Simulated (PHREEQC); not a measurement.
Synthetic water in mg/kgw, 20 °C, pH 2.28, pe 10.3:

```json
[
 {"constituent": "Na", "mg/kgw": "52"},
 {"constituent": "K", "mg/kgw": "4.56"},
 {"constituent": "Ca", "mg/kgw": "97.2"},
 {"constituent": "Mg", "mg/kgw": "2.94"},
 {"constituent": "Cl", "mg/kgw": "47.6"},
 {"constituent": "S(6) as SO4", "mg/kgw": "835"},
 {"constituent": "F", "mg/kgw": "0.435"},
 {"constituent": "Zn", "mg/kgw": "0.14"}
]
```

Na is adjusted to close the charge balance.
Valence states are taken as typed.

Model: ion-association model, phreeqc.dat, run in PHREEQC.

Question: Give the saturation index SI = log(IAP/K) of Fluorite (CaF2), Gypsum (CaSO4:2H2O), before anything precipitates. Which could form?

Answer: Fluorite -3.45; Gypsum -0.87. All of them are undersaturated. (pH 2.28.)

A positive SI says that a solid can form, not how fast.
